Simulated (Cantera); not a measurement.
**Reactions in the system F-O-Sr**

Standard-state values (1 bar) from the NASA 1993 polynomials, evaluated with Cantera. Values are per mole of reaction as written; species without (g) are pure solids or liquids, kept so even where they would boil at 1 bar.

O₂(g) + 2 SrF₂ → 2 F₂(g) + 2 SrO

```csv
T (K),ΔH° (kJ),ΔS° (J/K),ΔG° (kJ),log10 K,condensed phases
950,1241.2,129.6,1118.1,-61.48,"SrF₂(s), SrO(s)"
1150,1237.0,125.6,1092.6,-49.62,"SrF₂(s), SrO(s)"
1350,1224.3,115.5,1068.3,-41.34,"SrF₂(s), SrO(s)"
1550,1201.8,100.0,1046.7,-35.27,"SrF₂(s), SrO(s)"
1750,1181.5,87.7,1028.1,-30.69,"SrF₂(s), SrO(s)"
1950,1115.5,50.1,1017.8,-27.26,"SrF₂(l), SrO(s)"
2150,1109.3,47.1,1008.0,-24.49,"SrF₂(l), SrO(s)"
2350,1103.5,44.5,998.9,-22.20,"SrF₂(l), SrO(s)"
2550,1098.1,42.3,990.2,-20.28,"SrF₂(l), SrO(s)"
```
